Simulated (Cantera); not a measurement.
Cantera run, input and output.

```python
import numpy as np
import cantera as ct

gas = ct.Solution("gri30.yaml")
gas.TPX = 350, 120000, {'CH4': 1, 'O2': 4.65, 'N2': 17.5}
inlet = ct.Reservoir(gas, clone=True)
gas.equilibrate("HP")  # start burning
reactor = ct.IdealGasConstPressureReactor(gas, energy="on", clone=False)
exhaust = ct.Reservoir(gas, clone=True)
tau = [0.069, 0.029, 0.012, 0.005, 0.0021, 0.00086, 0.00036, 0.00015, 6.2e-05, 2.6e-05, 1.1e-05, 4.4e-06][0]
for a, b in ((inlet, reactor), (reactor, exhaust)):
    ct.MassFlowController(a, b, mdot=lambda t: reactor.mass / tau)
net = ct.ReactorNet([reactor])
show = ['CH4', 'O2', 'H', 'CH2CO', 'H2O2']

rows = []
print(f"{'tau/s':>10s}{'T/K':>9s}" + "".join(f"{s:>11s}" for s in show))
for tau in [0.069, 0.029, 0.012, 0.005, 0.0021, 0.00086, 0.00036, 0.00015, 6.2e-05, 2.6e-05, 1.1e-05, 4.4e-06]:
    net.initial_time = 0.0
    net.advance(30 * tau)
    before = gas.X
    net.advance(40 * tau)
    drift = np.max(np.abs(gas.X - before) / (gas.X + 1e-9))
    rows.append([gas.T, *gas[show].X, drift])
    print(f"{tau:10.3e}{gas.T:9.1f}" + "".join(f"{x:11.3e}" for x in gas[show].X))
```

Result:

```
     tau/s      T/K        CH4         O2          H      CH2CO       H2O2
 6.900e-02   1374.1  7.240e-05  1.149e-01  4.066e-06  7.972e-08  2.511e-07
 2.900e-02   1366.5  1.364e-04  1.153e-01  9.148e-06  1.670e-07  3.914e-07
 1.200e-02   1349.8  2.836e-04  1.163e-01  1.982e-05  4.031e-07  6.740e-07
 5.000e-03    350.0  4.320e-02  2.009e-01 -1.788e-34  2.962e-19  9.520e-19
 2.100e-03    350.0  4.320e-02  2.009e-01  4.539e-37  1.306e-22  4.198e-22
 8.600e-04    350.0  4.320e-02  2.009e-01 -5.106e-38  8.251e-24  2.652e-23
 3.600e-04    350.0  4.320e-02  2.009e-01 -1.600e-38  5.212e-25  1.675e-24
 1.500e-04    350.0  4.320e-02  2.009e-01  3.360e-39  3.292e-26  1.058e-25
 6.200e-05    350.0  4.320e-02  2.009e-01 -2.612e-40  2.080e-27  6.683e-27
 2.600e-05    350.0  4.320e-02  2.009e-01  9.918e-44  1.314e-28  4.221e-28
 1.100e-05    350.0  4.320e-02  2.009e-01 -9.926e-42  8.298e-30  2.667e-29
 4.400e-06    350.0  4.320e-02  2.009e-01  1.535e-42  5.241e-31  1.684e-30
```

Computed with Cantera and GRI-Mech 3.0 (53 species, 325 reactions).
